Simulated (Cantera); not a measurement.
Silicon carbide growth: SiH4 + C2H2 + H2

Charge: 1 mol SiH4, 0.0081 mol C2H2, 290 mol H2.

Cantera equilibrium calculation (NASA polynomials, part measured and part estimated; ideal gas, pure solids and liquids). Candidate condensed phases: C, C6H6, C7H8, C8H18, Si, SiC; 87 gas species. Mutual solubility and eutectic melting of coexisting phases are not modelled. The numbers say what is thermodynamically allowed, not how fast it happens.

Stable condensed phases:

```
T in K \ P in Pa
            100    220    460   1000   2200   4600  10000  22000  46000 100000
   2673       A      A      A      A      A      A      A      A      A      A
   2573       A      A      A      A      A      A      A      A      A      A
   2473       A      A      A      A      A      A      A      A      A      A
   2373       A      A      A      A      A      A      A      A      A      B
   2273       A      A      A      A      A      A      A      A      B      B
   2173       A      A      A      A      A      A      A      B      B      B
   2073       A      A      A      A      A      B      C      C      C      C
   1973       A      A      A      A      C      C      C      C      C      C
   1873       A      D      C      C      C      C      C      C      C      C
   1773       C      C      C      C      C      C      C      C      C      C
   1673       C      C      C      C      C      C      C      C      C      C
   1573       C      C      C      C      C      C      C      C      C      C
```

A: gas only; B: Si; C: Si + SiC; D: SiC.
